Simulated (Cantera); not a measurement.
Predominance diagram of Cr at 1825 K against the partial pressures of O2 and N2 (log10, bar). Standard-state values (1 bar) from the NASA 1993 polynomials, evaluated with Cantera. Candidates: Cr(s), CrN(s), Cr2N(s), Cr2O3(s). Only these pure phases compete in this equilibrium. 

```
log p(N2) \ log p(O2)
        columns: -19, -18.1, -17.3, -16.4, -15.5, -14.7, -13.8, -13, -12.1, -11.2, -10.4, -9.5, -8.6, -7.8, -6.9, -6, -5.2, -4.3, -3.5, -2.6, -1.7, -0.9, 0
      1  A A A A A A A A B B B B B B B B B B B B B B B
   -0.5  C C C C C C C C B B B B B B B B B B B B B B B
     -2  C C C C C C C C B B B B B B B B B B B B B B B
   -3.5  C C C C C C C C B B B B B B B B B B B B B B B
     -5  C C C C C C C C B B B B B B B B B B B B B B B
   -6.5  C C C C C C C C B B B B B B B B B B B B B B B
     -8  C C C C C C C C B B B B B B B B B B B B B B B
   -9.5  C C C C C C C C B B B B B B B B B B B B B B B
    -11  C C C C C C C C B B B B B B B B B B B B B B B
  -12.5  C C C C C C C C B B B B B B B B B B B B B B B
    -14  C C C C C C C C B B B B B B B B B B B B B B B
```

A: Cr2N(s); B: Cr2O3(s); C: Cr(s).
